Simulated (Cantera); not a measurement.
An adiabatic, constant-volume homogeneous reactor starts with C3H8 : O2 : N2 = 1 : 4.17 : 15.7 (molar parts), at 1298 K and 31000 Pa. Integrator tolerance rtol = 1e-08.

Detailed kinetics in Cantera: GRI-Mech 3.0 (53 species, 325 reactions). GRI-Mech 3.0 was tuned for natural gas; its chemistry of propane as a main component is partial and can be far from experiment.

```
quantity                                                            before                                    after
---------------------------------  ---------------------------------------  ---------------------------------------
time of steepest temperature rise                                  1.69 ms                                  48.0 µs
temperature at 8.00 s                                               2818 K                                   2902 K
equilibrium temperature                                             2818 K                                   2902 K
x(C3H8) at 8.00 s                    <1e-12 (gas-phase equilibrium <1e-12)    <1e-12 (gas-phase equilibrium <1e-12)
x(O2) at 8.00 s                      0.0117 (gas-phase equilibrium 0.0117)    0.0154 (gas-phase equilibrium 0.0154)
x(CH2CO) at 8.00 s                   <1e-12 (gas-phase equilibrium <1e-12)    <1e-12 (gas-phase equilibrium <1e-12)
x(H2O2) at 8.00 s                  1.48e-7 (gas-phase equilibrium 1.48e-7)  1.51e-7 (gas-phase equilibrium 1.51e-7)
x(O) at 8.00 s                     0.00727 (gas-phase equilibrium 0.00727)    0.0128 (gas-phase equilibrium 0.0128)
x(HO2) at 8.00 s                   3.51e-6 (gas-phase equilibrium 3.51e-6)  4.49e-6 (gas-phase equilibrium 4.49e-6)
```

**Question.** Which change was made?
(A) initial temperature 1298 to 1550 K
(B) N2 15.7 to 11 parts
(C) initial temperature 1298 to 1700 K
(D) initial temperature 1298 to 1050 K

**Answer.** C, initial temperature 1298 to 1700 K
